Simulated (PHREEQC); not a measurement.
Consider water at 25 °C with 48 mmol/kgw Na2HAsO4. It is in equilibrium with CO2 at log p = -3.4 (atm). Otherwise closed; pH follows from the charge balance.

Computed with PHREEQC (ion-association model, wateq4f.dat).

```
Item                     Result
----------------  -------------
pH                         8.26
ionic strength    0.142 mol/kgw
total alkalinity    48.0 meq/kg
```

| species | molality | activity | log γ |
|---|---|---|---|
| Na+ | 0.0959 | 0.0731 | -0.118 |
| HAsO4-2 | 0.0463 | 0.0156 | -0.472 |
| H2AsO4- | 0.00163 | 0.00124 | -0.118 |
| HCO3- | 0.00143 | 0.00109 | -0.115 |
| AsO4-3 | 7.32e-5 | 6.35e-6 | -1.062 |
| NaHCO3 | 4.35e-5 | 4.49e-5 | 0.014 |
| CO3-2 | 2.69e-5 | 9.31e-6 | -0.461 |
| NaCO3- | 1.65e-5 | 1.27e-5 | -0.115 |
| CO2 | 1.31e-5 | 1.36e-5 | 0.014 |
| OH- | 2.47e-6 | 1.81e-6 | -0.134 |

Precipitation was switched off in this run. Species that the database lacks are ignored.
